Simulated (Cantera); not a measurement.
Input (Python, Cantera) and output of one run.

```python
import numpy as np
import cantera as ct

gas_names = """
    NO N2
""".split()
cond_names = """
    TiN(s) TiN(L) Ti3O5(a) Ti3O5(b) Ti3O5(L)
""".split()


# ... load() reads the species with a 1 bar reference pressure and builds the phases ...
species = {s.name: s for s in load("nasa_gas.yaml", gas_names) + load("nasa_condensed.yaml", cond_names)}
# Each term lists the table entries of one substance; the one whose range holds T is used.
reactions = {
    '3 TiN + 5 NO(g) = 4 N2(g) + Ti3O5':
        [(-3, ['TiN(s)', 'TiN(L)']), (-5, ['NO']), (4, ['N2']), (1, ['Ti3O5(a)', 'Ti3O5(b)', 'Ti3O5(L)'])],
}


def pick(names, T):
    return next(species[n] for n in names if species[n].thermo.min_temp <= T <= species[n].thermo.max_temp)


results = []
for label, terms in reactions.items():
    print(label)
    print("     T/K   dH/kJ  dS/(J/K)   dG/kJ   log10 K")
    for T in [300, 2373, 2423, 2473, 2523, 2573, 2623, 2673, 2723, 2773, 2823, 2873]:
        used = [(nu, pick(names, T)) for nu, names in terms]
        dH = sum(nu * s.thermo.h(T) for nu, s in used) / 1e6
        dS = sum(nu * s.thermo.s(T) for nu, s in used) / 1e3
        dG = dH - T * dS / 1e3
        logK = -dG * 1e6 / (ct.gas_constant * T * np.log(10))
        results.append((label, T, dH, dS, dG, logK, [s.name for _, s in used]))
        print(f"{T:8g} {dH:8.1f} {dS:8.1f} {dG:8.1f} {logK:8.2f}")
```

It prints:

```
3 TiN + 5 NO(g) = 4 N2(g) + Ti3O5
     T/K   dH/kJ  dS/(J/K)   dG/kJ   log10 K
     300  -1902.6   -248.6  -1828.0   318.27
    2373  -1669.5    -97.8  -1437.5    31.64
    2423  -1667.7    -97.0  -1432.6    30.88
    2473  -1666.1    -96.4  -1427.8    30.16
    2523  -1664.5    -95.7  -1423.0    29.46
    2573  -1663.0    -95.1  -1418.2    28.79
    2623  -1661.5    -94.6  -1413.5    28.15
    2673  -1660.2    -94.1  -1408.8    27.53
    2723  -1658.9    -93.6  -1404.1    26.93
    2773  -1657.7    -93.1  -1399.4    26.36
    2823  -1656.5    -92.7  -1394.8    25.81
    2873  -1655.4    -92.3  -1390.1    25.27
```

Source: NASA polynomial tables (part measured, part estimated), evaluated in Cantera. TiN: taken at fixed stoichiometry. Condensed species are held in their standard states even where they would react or evaporate.
